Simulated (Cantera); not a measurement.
**Thermodynamics of chemical vapour transport, feed Fe2O3 + Cl2**

Input: 1 mol Fe2O3, 0.079 mol Cl2.

Equilibrium computed with Cantera from the NASA thermochemical tables; the gas is ideal and each condensed phase is pure. Candidate condensed phases: Fe, FeCl2, FeCl3, FeO, Fe2O3, Fe3O4; 13 gas species. Mutual solubility and eutectic melting of coexisting phases are not modelled. Condensed phases not in the tables: FeOCl. Equilibrium is a limit: real reactors are often held back by kinetics, nucleation or transport.

Problem. Map the stable condensed phases over T = 525, 625, 725, 825, 925, 1025, 1125, 1225, 1325, 1425 °C and P in Pa = 1000, 2000, 4000, 7900, 16000, 32000, 63000, 130000, 250000, 500000, 1000000.

Solution. 
```
T in °C \ P in Pa
            1000    2000    4000    7900   16000   32000   63000  130000  250000  500000 1000000
   1425        A       A       A       A       A       A       B       C       C       C       C
   1325        A       A       A       B       C       C       C       C       C       C       C
   1225        B       C       C       C       C       C       C       C       C       C       C
   1125        C       C       C       C       C       C       C       C       C       C       C
   1025        C       C       C       C       C       C       C       C       C       C       C
    925        C       C       C       C       C       C       C       C       C       C       C
    825        C       C       C       C       C       C       C       C       C       C       C
    725        C       C       C       C       C       C       C       C       C       C       C
    625        C       C       C       C       C       C       C       C       C       C       C
    525        C       C       C       C       C       C       C       C       C       C       C
```
A: Fe3O4; B: Fe2O3 + Fe3O4; C: Fe2O3.
